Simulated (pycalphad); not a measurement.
## Effect of Mn content in Al-Si-Mn

Source of the numbers: pycalphad with the COST 507 light-alloy database (1999); pressure 1 atm. The database dates from 1999; later assessments differ in places, in temperatures and in the compounds included. Phase fractions are per mole of atoms.

### Question
One of these alloys has its liquidus at 950 °C, its solidus at 664 °C, and holds ALMNSI_BETA 0.50, AL6MN 0.27, ALMNSI_ALPHA 0.22 at 577 °C. Which?
A) Al-3.51Si-7.28Mn (at.%)
B) Al-3.51Si-19.4Mn (at.%)
C) Al-3.51Si-4.85Mn (at.%)

### Answer
B, Al-3.51Si-19.4Mn (at.%). The others: Al-3.51Si-4.85Mn (at.%), liquidus 812, solidus 631; Al-3.51Si-7.28Mn (at.%), liquidus 859, solidus 652

Database names, with the compositions (at.%) that they take in these runs: ALMNSI_BETA: Al 69-73 Mn 23 Si 4-8; ALMNSI_ALPHA: Al 70-78 Mn 17 Si 4-12; AL6MN: Al 86 Mn 14.
